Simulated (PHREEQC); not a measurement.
PHREEQC input (ion-association model, phreeqc.dat):

```
SOLUTION 1
  temp 25
  units mol/kgw
  pH 7 charge
  F 0.0258
  N(-3) 0.0092
  Si 0.0037
END
```

Output (species under 1e-08 mol/kgw left out):

```
Initial solution 1.

-----------------------------Solution composition------------------------------

	Elements           Molality       Moles

	F                 2.580e-02   2.580e-02
	N(-3)             9.200e-03   9.200e-03
	Si                3.700e-03   3.700e-03

----------------------------Description of solution----------------------------

                                       pH  =   3.293      Charge balance
                                       pe  =   4.000
    Specific Conductance (µS/cm,  25°C)  = 946
                        Density (g/cm³)  =   0.99747
                               Volume (L)  =   1.00331
                        Activity of water  =   1.000
                 Ionic strength (mol/kgw)  =   1.333e-02
                       Mass of water (kg)  =   1.000e+00
                 Total alkalinity (eq/kg)  =  -1.660e-02
                       Temperature (°C)  =  25.00
                  Electrical balance (eq)  =  -1.945e-12
 Percent error, 100*(Cat-|An|)/(Cat+|An|)  =  -0.00
                               Iterations  =   7
                                  Total H  = 1.110521e+02
                                  Total O  = 5.550677e+01

----------------------------Distribution of species----------------------------

                                               Log       Log       Log    mole V
   Species          Molality    Activity  Molality  Activity     Gamma  cm³/mol

   H+              5.637e-04   5.095e-04    -3.249    -3.293    -0.044      0.00
   H2O             5.551e+01   9.997e-01     1.744    -0.000     0.000     18.07
F             2.580e-02
   SiF6-2          3.561e-03   2.258e-03    -2.448    -2.646    -0.198     42.89
   F-              2.623e-03   2.327e-03    -2.581    -2.633    -0.052     -1.24
   HF              1.773e-03   1.778e-03    -2.751    -2.750     0.001     12.50
   HF2-            1.785e-05   1.588e-05    -4.748    -4.799    -0.051     22.14
N(-3)         9.200e-03
   NH4+            9.200e-03   8.129e-03    -2.036    -2.090    -0.054     18.03
Si            3.700e-03
   SiF6-2          3.561e-03   2.258e-03    -2.448    -2.646    -0.198     42.89
   H4SiO4          1.387e-04   1.391e-04    -3.858    -3.857     0.001     52.08

------------------------------Saturation indices-------------------------------

  Phase               SI** log IAP   log K(298 K,   1 atm)

  Chalcedony       -0.31     -3.86   -3.55  SiO2
  H2(g)           -14.63    -17.74   -3.10  H2
  H2O(g)           -1.50     -0.00    1.50  H2O
  NH3(g)           -9.84     -8.04    1.80  NH3
  O2(g)           -54.02    -56.91   -2.89  O2
  Quartz            0.12     -3.86   -3.98  SiO2
  SiO2(a)          -1.14     -3.86   -2.71  SiO2

**For a gas, SI = log10(fugacity). Fugacity = pressure * phi / 1 atm.
  For ideal gases, phi = 1.
```

This is a speciation only: nothing precipitates in the calculation. The solution is supersaturated, for example in Quartz (slow to form), so a real one may precipitate; this is no full list. SiF6-2 is the database's only silicon fluoride. Rows of some solids may be left out of the saturation table. The pe isn't typed and stays at its default of 4, so the indices of metals, sulfur and redox gases mean little. The printed conductance leaves out ions that have no diffusion coefficient in the database.
